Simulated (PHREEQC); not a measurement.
Predominance of Cu at 25 °C: total Cu 4e-06 mol/kgw, in an inert sodium salt; pH is set by adding NaOH or an inert acid, and the ionic strength runs from 0.010 to 0.15 mol/kgw over the map. No CO2 enters from the air. The second axis is pe, inside the stability field of water, with full redox equilibrium. The run lets Tenorite, CuMetal, Cuprite precipitate or redissolve, and no other solid.  Each point names the form that holds most of the Cu.

Computed with PHREEQC (ion-association model, wateq4f.dat).

Question: At pe = -5, how does the predominant form change with pH (grid from 6 to 13, step 1)?

Answer: CuMetal (solid) at pH 6 to 12; Cuprite (solid) at pH 13.

Question: At pe = 2, how does the predominant form change with pH (grid from 1 to 13, step 1)?

Answer: CuMetal (solid) at pH 1 to 5; Cuprite (solid) at pH 6 to 9; Tenorite (solid) at pH 10 to 12; Cu(OH)4-2 at pH 13.

Phases and species missing from the database can't appear, and slow reactions may keep a real system off this map.
